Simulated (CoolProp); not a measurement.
A single-stage vapour-compression cycle with R1123: evaporating at 214.15 K (dew point), condensing at 234.15 K (bubble point), superheat 10 K, subcooling 2 K, compressor efficiency 0.7, no pressure losses. Each further row changes one setting.

Computed with CoolProp (reference Helmholtz-energy equation of state, Akasaka 2020).

```csv
case,cooling COP,pressure ratio,discharge temperature (K),refrigerating effect (kJ/kg),volumetric capacity (kJ/m³)
as stated,6.88,2.48,267.0,208,1070
evaporating temperature 219.15 K,9.57,1.94,260.6,[?],1370
condensing temperature 229.15 K,9.35,2.01,257.0,214,1110
subcooling 7 K,7.09,2.48,267.0,214,1110
superheat 20 K,6.79,2.48,277.6,215,1060
compressor efficiency 0.6,[?],2.48,[?],208,1070
```

Q: What belongs in the gaps?

A: 
- evaporating temperature 219.15 K, refrigerating effect (kJ/kg): 211
- compressor efficiency 0.6, cooling COP: 5.89
- compressor efficiency 0.6, discharge temperature (K): 273.1
